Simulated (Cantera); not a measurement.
A perfectly stirred reactor is fed with C2H6 : O2 : N2 = 0.0022 : 0.0037 : 1 (molar parts), equivalence ratio 2.1, at 1000000 Pa; it is held at 1125 K, and followed from long to short residence time.

Computed with Cantera and GRI-Mech 3.0 (53 species, 325 reactions).

**Question.** What does this change do: temperature 1125 to 1248 K?

**Answer.** 
| quantity | before | after |
|---|---|---|
| x(C2H6) at τ = 9.10 s | 2.04e-5 | 7.44e-6 |
| x(O2) at τ = 9.10 s | 7.33e-5 | 6.07e-5 |
| x(H2) at τ = 9.10 s | 0.00235 | 0.00228 |
| x(CO2) at τ = 9.10 s | 0.00110 | 0.00112 |
| x(H2O2) at τ = 9.10 s | 1.13e-9 | 1.59e-10 |
| x(C2H6) at τ = 0.130 s | 0.000151 | 5.36e-5 |
| x(O2) at τ = 0.130 s | 0.000665 | 0.000389 |
| x(H2) at τ = 0.130 s | 0.00177 | 0.00217 |
| x(CO2) at τ = 0.130 s | 0.000484 | 0.000591 |
| x(H2O2) at τ = 0.130 s | 1.00e-7 | 5.44e-9 |

**Question.** What does this change do: temperature 1125 to 1000 K?

**Answer.** 
```
quantity                  before     after
----------------------  --------  --------
x(C2H6) at τ = 9.10 s    2.04e-5   8.84e-5
x(O2) at τ = 9.10 s      7.33e-5  0.000112
x(H2) at τ = 9.10 s      0.00235   0.00172
x(CO2) at τ = 9.10 s     0.00110   0.00105
x(H2O2) at τ = 9.10 s    1.13e-9   3.36e-8
x(C2H6) at τ = 0.130 s  0.000151  0.000393
x(O2) at τ = 0.130 s    0.000665   0.00109
x(H2) at τ = 0.130 s     0.00177  0.000713
x(CO2) at τ = 0.130 s   0.000484  0.000328
x(H2O2) at τ = 0.130 s   1.00e-7   6.36e-6
```
